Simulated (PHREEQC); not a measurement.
Na2HPO4 is added in steps, without added water, to 1 kg of water holding 0.014 mol HF, 0.0019 mol NH4HF2 and 0.00018 mol H2SiF6, at 25 °C. O2 is buffered at 0.21 atm. The system is closed to CO2. Solids allowed: SiO2(a). Others were left out.

Base run: PHREEQC, ion-association model, wateq4f.dat. Each further column changes one thing. The table gives pH.

```
Na2HPO4 added (mol)  base  0.0057 mol/kgw NH4F added  HF from 0.014 to 0.007 mol/kgw  HF from 0.014 to 0.07 mol/kgw  no solid may form
-------------------  ----  -------------------------  ------------------------------  -----------------------------  -----------------
0                    2.63                          …                            2.79                           2.24               2.63
0.002375             2.84                       3.07                            3.09                           2.34               2.84
0.003563             2.94                       3.15                            3.24                           2.39               2.94
0.005938             3.13                       3.31                            3.58                              …               3.13
0.007125             3.23                       3.39                               …                           2.52               3.23
0.0095               3.43                       3.58                            4.70                           2.59               3.43
0.01188              3.68                       3.81                            6.28                           2.66               3.68
0.01306              3.85                       3.97                               …                           2.70               3.85
0.01544              4.46                       4.57                               …                           2.76               4.46
0.01663              4.97                          …                               …                           2.79               4.97
0.019                6.04                       6.03                            6.90                           2.84               6.04
```

Q: Fill in the missing entries.

A: 
- 0, 0.0057 mol/kgw NH4F added: 2.91
- 0.005938, HF from 0.014 to 0.07 mol/kgw: 2.48
- 0.007125, HF from 0.014 to 0.007 mol/kgw: 3.82
- 0.01306, HF from 0.014 to 0.007 mol/kgw: 6.48
- 0.01544, HF from 0.014 to 0.007 mol/kgw: 6.71
- 0.01663, 0.0057 mol/kgw NH4F added: 5.09
- 0.01663, HF from 0.014 to 0.007 mol/kgw: 6.78

H3PO4, which wateq4f.dat lacks, is added to it with the constant of phreeqc.dat. SiF6-2 is the database's only silicon fluoride. wateq4f.dat counts part of the HF as a dimer, H2F2, which phreeqc.dat doesn't know; its constant is uncertain.
